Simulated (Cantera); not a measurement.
# Equilibrium for silicon etching in halogen gases: Si + Br₂

Charge: 1 mol Si, 5.3 mol Br₂, at 0.00170 bar.

Cantera equilibrium calculation (NASA polynomials, part measured and part estimated; ideal gas, pure solids and liquids). Candidate condensed phases: Br₂, Si; 9 gas species. The tables' values for SiBr₃, SiBr are old estimates; treat these amounts as uncertain. Equilibrium is a limit: real reactors are often held back by kinetics, nucleation or transport.

From 525 K to 1625 K nothing is condensed. The main Si-bearing gas is SiBr₄ at 525 K and SiBr₂ at 1625 K.

```json
[
 {"T (K)": "525", "x Br": "3.05e-6", "x Br₂": "0.767", "x SiBr₄": "0.233", "x SiBr₂": "<1e-12", "x SiBr₃": "<1e-12", "x SiBr": "<1e-12", "x Si": "<1e-12"},
 {"T (K)": "625", "x Br": "0.000107", "x Br₂": "0.767", "x SiBr₄": "0.233", "x SiBr₂": "<1e-12", "x SiBr₃": "<1e-12", "x SiBr": "<1e-12", "x Si": "<1e-12"},
 {"T (K)": "725", "x Br": "0.00141", "x Br₂": "0.766", "x SiBr₄": "0.232", "x SiBr₂": "<1e-12", "x SiBr₃": "1.53e-11", "x SiBr": "<1e-12", "x Si": "<1e-12"},
 {"T (K)": "825", "x Br": "0.00999", "x Br₂": "0.759", "x SiBr₄": "0.231", "x SiBr₂": "<1e-12", "x SiBr₃": "1.47e-9", "x SiBr": "<1e-12", "x Si": "<1e-12"},
 {"T (K)": "925", "x Br": "0.0456", "x Br₂": "0.727", "x SiBr₄": "0.227", "x SiBr₂": "5.45e-12", "x SiBr₃": "5.19e-8", "x SiBr": "<1e-12", "x Si": "<1e-12"},
 {"T (K)": "1025", "x Br": "0.148", "x Br₂": "0.637", "x SiBr₄": "0.215", "x SiBr₂": "8.01e-10", "x SiBr₃": "9.20e-7", "x SiBr": "<1e-12", "x Si": "<1e-12"},
 {"T (K)": "1125", "x Br": "0.350", "x Br₂": "0.458", "x SiBr₄": "0.192", "x SiBr₂": "5.55e-8", "x SiBr₃": "1.01e-5", "x SiBr": "<1e-12", "x Si": "<1e-12"},
 {"T (K)": "1225", "x Br": "0.597", "x Br₂": "0.240", "x SiBr₄": "0.163", "x SiBr₂": "2.59e-6", "x SiBr₃": "8.41e-5", "x SiBr": "<1e-12", "x Si": "<1e-12"},
 {"T (K)": "1325", "x Br": "0.765", "x Br₂": "0.0911", "x SiBr₄": "0.143", "x SiBr₂": "0.000103", "x SiBr₃": "0.000627", "x SiBr": "2.53e-11", "x Si": "<1e-12"},
 {"T (K)": "1425", "x Br": "0.835", "x Br₂": "0.0307", "x SiBr₄": "0.127", "x SiBr₂": "0.00310", "x SiBr₃": "0.00399", "x SiBr": "9.11e-9", "x Si": "<1e-12"},
 {"T (K)": "1525", "x Br": "0.868", "x Br₂": "0.0110", "x SiBr₄": "0.0696", "x SiBr₂": "0.0390", "x SiBr₃": "0.0125", "x SiBr": "1.02e-6", "x Si": "6.34e-10"},
 {"T (K)": "1625", "x Br": "0.888", "x Br₂": "0.00438", "x SiBr₄": "0.0100", "x SiBr₂": "0.0892", "x SiBr₃": "0.00837", "x SiBr": "1.62e-5", "x Si": "4.90e-8"}
]
```
x: gas mole fraction; nothing condenses.
